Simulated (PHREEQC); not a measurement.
30 mol of Barite (BaSO4) is brought to equilibrium with 1 kg of water, at several temperatures. The system is closed to CO2. The run lets Barite precipitate or redissolve, and no other solid.

Equilibrium calculation in PHREEQC: Pitzer model, pitzer.dat.

**Question.** Predict dissolved Ba (mol/kgw), dissolved S (mol/kgw) at T (°C) = 0, 6.7, 20, 33.3, 66.7.

**Answer.** 
```
T (°C)  dissolved Ba (mol/kgw)  dissolved S (mol/kgw)
------  ----------------------  ---------------------
0                      9.01e-6                9.01e-6
6.7                    9.87e-6                9.87e-6
20                     1.17e-5                1.17e-5
33.3                   1.35e-5                1.35e-5
66.7                   1.75e-5                1.75e-5
```

At this temperature some constants are extrapolated from 25 °C, and those without enthalpy data are left unchanged.
